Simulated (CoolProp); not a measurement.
A single-stage vapour-compression cycle with the fluid: evaporating at 233.15 K (dew point), condensing at 280.15 K (bubble point), superheat 2 K, subcooling 5 K, compressor efficiency 0.75, no pressure losses. The same conditions are run with several fluids, on thermodynamics alone (safety and materials aside).

Values from CoolProp's reference Helmholtz-energy equation of state of each fluid (R236FA: Pan 2012; R1123: Akasaka 2020; R124: de Vries 1995; CH2F2 (R32): Tillner-Roth 1997; propane: Lemmon 2009; isobutane: Bücker 2006).

Problem. Rank R236FA, R1123, R124, CH2F2 (R32), propane, isobutane by cooling COP, highest first.

Solution. isobutane (3.22), R124 (3.20), propane (3.18), R236FA (3.14), CH2F2 (R32) (3.08), R1123 (3.01)

```json
[
 {"fluid": "R236FA", "pressure ratio": "9.73", "discharge temperature (K)": "292.5", "refrigerating effect (kJ/kg)": "130", "volumetric capacity (kJ/m³)": "150"},
 {"fluid": "R1123", "pressure ratio": "4.90", "discharge temperature (K)": "310.6", "refrigerating effect (kJ/kg)": "152", "volumetric capacity (kJ/m³)": "1860"},
 {"fluid": "R124", "pressure ratio": "7.97", "discharge temperature (K)": "301.1", "refrigerating effect (kJ/kg)": "135", "volumetric capacity (kJ/m³)": "254"},
 {"fluid": "CH2F2 (R32)", "pressure ratio": "5.70", "discharge temperature (K)": "358.6", "refrigerating effect (kJ/kg)": "300", "volumetric capacity (kJ/m³)": "1500"},
 {"fluid": "propane", "pressure ratio": "5.26", "discharge temperature (K)": "308.5", "refrigerating effect (kJ/kg)": "326", "volumetric capacity (kJ/m³)": "851"},
 {"fluid": "isobutane", "pressure ratio": "6.96", "discharge temperature (K)": "299.8", "refrigerating effect (kJ/kg)": "300", "volumetric capacity (kJ/m³)": "260"}
]
```
